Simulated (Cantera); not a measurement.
An adiabatic, constant-pressure homogeneous reactor starts with C2H4 : O2 : N2 = 1.6 : 1.76 : 6.64 (molar parts), at 1375 K and 8.80 bar.

Cantera simulation using GRI-Mech 3.0 (53 species, 325 reactions); the numbers are that mechanism's predictions, not measurements. GRI-Mech 3.0 was tuned for natural gas; its chemistry of ethylene as a main component is partial and can be far from experiment.

One state of this run: T (K) = 2453; x C2H4 = 1.38e-5; x O2 = 5.81e-8; x NO = 6.63e-5; x CO = 0.227; x CH2 = 8.58e-6. x: mole fraction; the columns are a selection and need not sum to one.

Question: Which value of t (s) does it belong to?
(A) 6.93e-6
(B) 0.000288
(C) 8.32e-5
(D) 1.73

Answer: B, 0.000288
